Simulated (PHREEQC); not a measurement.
Part of a PHREEQC output (ion-association model, phreeqc.dat) (species under 1e-09 mol/kgw left out):

```
Initial solution 1.

-----------------------------Solution composition------------------------------

	Elements           Molality       Moles

	N(5)              2.520e-03   2.520e-03
	Pb                1.100e-03   1.100e-03
	Zn                1.600e-04   1.600e-04

----------------------------Description of solution----------------------------

                                       pH  =   5.389      Charge balance
                                       pe  =   4.000
    Specific Conductance (µS/cm,  25°C)  = 325
                        Density (g/cm³)  =   0.99738
                               Volume (L)  =   1.00302
                        Activity of water  =   1.000
                 Ionic strength (mol/kgw)  =   3.716e-03
                       Mass of water (kg)  =   1.000e+00
                 Total alkalinity (eq/kg)  =   7.193e-19
                       Temperature (°C)  =  25.00
                  Electrical balance (eq)  =   5.790e-17
 Percent error, 100*(Cat-|An|)/(Cat+|An|)  =   0.00
                               Iterations  =   7
                                  Total H  = 1.110124e+02
                                  Total O  = 5.551378e+01

----------------------------Distribution of species----------------------------

                                               Log       Log       Log    mole V
   Species          Molality    Activity  Molality  Activity     Gamma  cm³/mol

   H+              4.339e-06   4.084e-06    -5.363    -5.389    -0.026      0.00
   OH-             2.650e-09   2.478e-09    -8.577    -8.606    -0.029     -4.08
   H2O             5.551e+01   9.999e-01     1.744    -0.000     0.000     18.07
N(5)          2.520e-03
   NO3-            2.490e-03   2.327e-03    -2.604    -2.633    -0.029     29.52
   PbNO3+          3.007e-05   2.815e-05    -4.522    -4.551    -0.029     (0)
Pb            1.100e-03
   Pb+2            1.065e-03   8.177e-04    -2.972    -3.087    -0.115    -15.45
   PbNO3+          3.007e-05   2.815e-05    -4.522    -4.551    -0.029     (0)
   PbOH+           4.171e-06   3.904e-06    -5.380    -5.409    -0.029     (0)
   Pb2OH+3         1.296e-07   7.147e-08    -6.887    -7.146    -0.259     (0)
Zn            1.600e-04
   Zn+2            1.600e-04   1.233e-04    -3.796    -3.909    -0.113    -25.26
   ZnOH+           3.537e-08   3.310e-08    -7.451    -7.480    -0.029     (0)

------------------------------Saturation indices-------------------------------

  Phase               SI** log IAP   log K(298 K,   1 atm)

  H2(g)           -18.83    -21.93   -3.10  H2
  H2O(g)           -1.50     -0.00    1.50  H2O
  O2(g)           -45.63    -48.52   -2.89  O2
  Pb(OH)2          -0.46      7.69    8.15  Pb(OH)2
  Zn(OH)2(e)       -4.63      6.87   11.50  Zn(OH)2

**For a gas, SI = log10(fugacity). Fugacity = pressure * phi / 1 atm.
  For ideal gases, phi = 1.
```

Q: What share of the N does its main species hold, and what mean charge does dissolved N carry?

A: NO3- holds 99 % of the N; over all its species the charge per N is -0.98.

This is a speciation only: nothing precipitates in the calculation. Complexes and solids missing from the database can't appear. Rows of some solids may be left out of the saturation table. The pe isn't typed and stays at its default of 4, so the indices of metals, sulfur and redox gases mean little.
